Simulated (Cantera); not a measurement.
**Gas-phase reforming**

An isothermal, constant-pressure homogeneous reactor starts with 40.0 % CH4, 60.0 % H2O, at 1700 K and 0.987 atm.

Detailed kinetics in Cantera: GRI-Mech 3.0 (53 species, 325 reactions).

| t (s) | x CH4 | x H2O | x O | x CH2CO | x H2O2 |
|---|---|---|---|---|---|
| 1.00e-5 | 0.400 | 0.600 | 2.98e-11 | <1e-12 | <1e-12 |
| 3.36e-5 | 0.399 | 0.600 | 2.09e-10 | 3.86e-12 | 1.67e-12 |
| 0.000113 | 0.396 | 0.599 | 6.67e-10 | 1.66e-9 | 5.45e-12 |
| 0.000380 | 0.379 | 0.595 | 1.46e-9 | 3.59e-7 | 1.25e-11 |
| 0.00128 | 0.320 | 0.572 | 1.14e-9 | 1.76e-5 | 1.15e-11 |
| 0.00429 | 0.221 | 0.523 | 5.61e-10 | 6.29e-5 | 7.67e-12 |
| 0.0144 | 0.118 | 0.468 | 3.48e-10 | 8.29e-5 | 5.79e-12 |
| 0.0485 | 0.0531 | 0.407 | 2.88e-10 | 7.66e-5 | 4.57e-12 |
| 0.163 | 0.0324 | 0.322 | 2.53e-10 | 4.48e-5 | 2.61e-12 |
| 0.548 | 0.0224 | 0.222 | 2.09e-10 | 1.57e-5 | 1.03e-12 |
| 1.84 | 0.0119 | 0.144 | 1.70e-10 | 3.25e-6 | <1e-12 |
| 6.19 | 0.00367 | 0.109 | 1.44e-10 | 3.05e-7 | <1e-12 |
| 20.8 | 0.000288 | 0.102 | 1.37e-10 | 8.12e-9 | <1e-12 |
| 70.0 | 5.68e-7 | 0.102 | 1.37e-10 | 1.38e-11 | <1e-12 |
x: mole fraction; the columns are a selection and need not sum to one.

Equilibrium at this temperature and pressure: CH4 3.35e-7, H2O 0.102, O 1.37e-10, CH2CO 8.15e-12, H2O2 <1e-12 (gas phase only).
